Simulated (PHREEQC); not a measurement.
Dissolve 0.11 mol/kgw Cu(NO3)2, 0.0011 mol/kgw HNO3 and 9.8e-05 mol/kgw FeCl3 at 20 °C. Closed to the air; pH follows from the charge balance.

Model: ion-association model, wateq4f.dat, run in PHREEQC.

Problem. Give the saturation index SI = log(IAP/K) of Hematite (Fe2O3), Cu2(OH)3NO3 (Cu2(OH)3NO3), Tenorite (CuO), before anything precipitates. Which could form?

Solution. Hematite +10.79; Cu2(OH)3NO3 -4.20; Tenorite -3.24. Supersaturated: Hematite. (pH 3.04.)
